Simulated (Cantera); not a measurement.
# Stirred combustor or abatement burner

A perfectly stirred reactor is fed with C2H6 : O2 : N2 = 1 : 3.76 : 14.2 (molar parts), at 10.0 bar; it is adiabatic with a 750 K inlet, and is followed from long to short residence time, starting on the burning branch (τ in s: 0.13, 0.041, 0.014, 0.0044, 0.0014, 0.00047, 0.00015, 5e-05, 1.6e-05).

Model: GRI-Mech 3.0 (53 species, 325 reactions), integrated in Cantera.

| τ (s) | T (K) | x C2H6 | x O2 | x CH2O | x NO2 | x CH3 |
|---|---|---|---|---|---|---|
| 0.13 | 2499 | 1.12e-8 | 0.0147 | 2.76e-8 | 4.16e-6 | 7.55e-8 |
| 0.041 | 2499 | 3.55e-8 | 0.0149 | 8.66e-8 | 3.91e-6 | 2.37e-7 |
| 0.014 | 2499 | 1.03e-7 | 0.0153 | 2.49e-7 | 3.38e-6 | 6.74e-7 |
| 0.0044 | 2497 | 3.22e-7 | 0.0162 | 7.53e-7 | 2.46e-6 | 2.01e-6 |
| 0.0014 | 2487 | 9.95e-7 | 0.0175 | 2.12e-6 | 1.54e-6 | 5.50e-6 |
| 0.00047 | 2460 | 2.91e-6 | 0.0194 | 5.14e-6 | 9.73e-7 | 1.28e-5 |
| 0.00015 | 2407 | 8.75e-6 | 0.0224 | 1.18e-5 | 6.03e-7 | 2.81e-5 |
| 5.0e-5 | 2330 | 2.49e-5 | 0.0266 | 2.68e-5 | 3.55e-7 | 6.18e-5 |
| 1.6e-5 | 2223 | 7.94e-5 | 0.0334 | 7.18e-5 | 1.84e-7 | 0.000165 |
x: mole fraction; the columns are a selection and need not sum to one.
